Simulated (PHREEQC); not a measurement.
PHREEQC input (ion-association model, phreeqc.dat):

```
SOLUTION 1
  temp 25
  pressure 100
  units mol/kgw
  pH 7 charge
  F 0.0232
  Na 0.023
  Si 1.1e-05
END
```

Output (species under 1e-08 mol/kgw left out):

```
Initial solution 1.

-----------------------------Solution composition------------------------------

	Elements           Molality       Moles

	F                 2.320e-02   2.320e-02
	Na                2.300e-02   2.300e-02
	Si                1.100e-05   1.100e-05

----------------------------Description of solution----------------------------

                                       pH  =   5.206      Charge balance
                                       pe  =   4.000
    Specific Conductance (µS/cm,  25°C)  = 2164
                        Density (g/cm³)  =   1.00249
                               Volume (L)  =   0.99848
                        Activity of water  =   0.999
                 Ionic strength (mol/kgw)  =   2.280e-02
                       Mass of water (kg)  =   1.000e+00
                 Total alkalinity (eq/kg)  =  -2.000e-04
                       Temperature (°C)  =  25.00
                           Pressure (atm)  = 100.00
                  Electrical balance (eq)  =  -3.900e-17
 Percent error, 100*(Cat-|An|)/(Cat+|An|)  =  -0.00
                               Iterations  =   7
                                  Total H  = 1.110127e+02
                                  Total O  = 5.550625e+01

----------------------------Distribution of species----------------------------

                                               Log       Log       Log    mole V
   Species          Molality    Activity  Molality  Activity     Gamma  cm³/mol

   H+              7.027e-06   6.219e-06    -5.153    -5.206    -0.053      0.00
   H2O             5.551e+01   9.992e-01     1.744    -0.000     0.000     17.99
F             2.320e-02
   F-              2.278e-02   1.960e-02    -1.643    -1.708    -0.065     -0.94
   NaF             2.133e-04   2.144e-04    -3.671    -3.669     0.002      7.56
   HF              1.721e-04   1.730e-04    -3.764    -3.762     0.002     12.70
   HF2-            1.442e-05   1.247e-05    -4.841    -4.904    -0.063     22.20
   SiF6-2          1.622e-06   9.211e-07    -5.790    -6.036    -0.246     42.68
Na            2.300e-02
   Na+             2.279e-02   1.976e-02    -1.642    -1.704    -0.062     -0.99
   NaF             2.133e-04   2.144e-04    -3.671    -3.669     0.002      7.56
Si            1.100e-05
   H4SiO4          9.378e-06   9.428e-06    -5.028    -5.026     0.002     52.21
   SiF6-2          1.622e-06   9.211e-07    -5.790    -6.036    -0.246     42.68

------------------------------Saturation indices-------------------------------

  Phase               SI** log IAP   log K(298 K, 100 atm)

  Chalcedony       -1.49     -5.02   -3.54  SiO2
  H2(g)           -18.46    -21.61   -3.15  H2
  H2O(g)           -1.47     -0.00    1.47  H2O
  O2(g)           -46.30    -49.25   -2.95  O2
  Quartz           -1.06     -5.02   -3.97  SiO2
  SiO2(a)          -2.28     -5.02   -2.74  SiO2

**For a gas, SI = log10(fugacity). Fugacity = pressure * phi / 1 atm.
  For ideal gases, phi = 1.
```

Precipitation was switched off in this run. Species that the database lacks are ignored. Under pressure, the constants of complexes without a molar volume in the database are unreliable. SiF6-2 is the database's only silicon fluoride. Rows of some solids may be left out of the saturation table. The pe isn't typed and stays at its default of 4, so the indices of metals, sulfur and redox gases mean little. Solids without a molar volume get a wrong pressure term in the table.
